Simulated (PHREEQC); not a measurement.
PHREEQC input (ion-association model, phreeqc.dat):

```
SOLUTION 1
  temp 25
  units mol/kgw
  pH 7 charge
  F 0.0866
  N(-3) 0.021
  Si 0.0079
  P 0.82
END
```

Output (species under 1e-10 mol/kgw left out):

```
Initial solution 1.

-----------------------------Solution composition------------------------------

	Elements           Molality       Moles

	F                 8.660e-02   8.660e-02
	N(-3)             2.100e-02   2.100e-02
	P                 8.200e-01   8.200e-01
	Si                7.900e-03   7.900e-03

----------------------------Description of solution----------------------------

                                       pH  =   1.147      Charge balance
                                       pe  =   4.000
    Specific Conductance (µS/cm,  25°C)  = 28774
                        Density (g/cm³)  =   1.03921
                               Volume (L)  =   1.04179
                        Activity of water  =   0.983
                 Ionic strength (mol/kgw)  =   1.158e-01
                       Mass of water (kg)  =   1.000e+00
                 Total alkalinity (eq/kg)  =  -8.856e-01
                       Temperature (°C)  =  25.00
                  Electrical balance (eq)  =  -6.072e-15
 Percent error, 100*(Cat-|An|)/(Cat+|An|)  =  -0.00
                               Iterations  =  12
                                  Total H  = 1.135904e+02
                                  Total O  = 5.878622e+01

----------------------------Distribution of species----------------------------

                                               Log       Log       Log    mole V
   Species          Molality    Activity  Molality  Activity     Gamma  cm³/mol

   H+              8.691e-02   7.121e-02    -1.061    -1.147    -0.087      0.00
   H2O             5.551e+01   9.834e-01     1.744    -0.007     0.000     18.07
F             8.660e-02
   HF              3.856e-02   3.960e-02    -1.414    -1.402     0.012     12.50
   SiF6-2          7.900e-03   2.833e-03    -2.102    -2.548    -0.445     43.74
   F-              4.942e-04   3.708e-04    -3.306    -3.431    -0.125     -1.02
   HF2-            7.288e-05   5.634e-05    -4.137    -4.249    -0.112     22.35
N(-3)         2.100e-02
   NH4+            2.100e-02   1.537e-02    -1.678    -1.813    -0.136     18.19
   NH3             1.197e-10   1.230e-10    -9.922    -9.910     0.012     24.42
P             8.200e-01
   H3PO4           7.285e-01   7.481e-01    -0.138    -0.126     0.012     47.41
   H2PO4-          9.155e-02   7.135e-02    -1.038    -1.147    -0.108     33.63
   HPO4-2          1.735e-07   6.221e-08    -6.761    -7.206    -0.445      7.88
Si            7.900e-03
   SiF6-2          7.900e-03   2.833e-03    -2.102    -2.548    -0.445     43.74
   H4SiO4          2.550e-08   2.619e-08    -7.593    -7.582     0.012     52.08

------------------------------Saturation indices-------------------------------

  Phase               SI** log IAP   log K(298 K,   1 atm)

  Chalcedony       -4.02     -7.57   -3.55  SiO2
  H2(g)           -10.34    -13.44   -3.10  H2
  H2O(g)           -1.51     -0.01    1.50  H2O
  NH3(g)          -11.71     -9.91    1.80  NH3
  O2(g)           -62.61    -65.50   -2.89  O2
  Quartz           -3.59     -7.57   -3.98  SiO2
  SiO2(a)          -4.86     -7.57   -2.71  SiO2

**For a gas, SI = log10(fugacity). Fugacity = pressure * phi / 1 atm.
  For ideal gases, phi = 1.
```

No solid was allowed to form. Complexes and solids missing from the database can't appear. SiF6-2 is the database's only silicon fluoride. Rows of some solids may be left out of the saturation table. The pe isn't typed and stays at its default of 4, so the indices of metals, sulfur and redox gases mean little. The printed conductance leaves out ions that have no diffusion coefficient in the database.
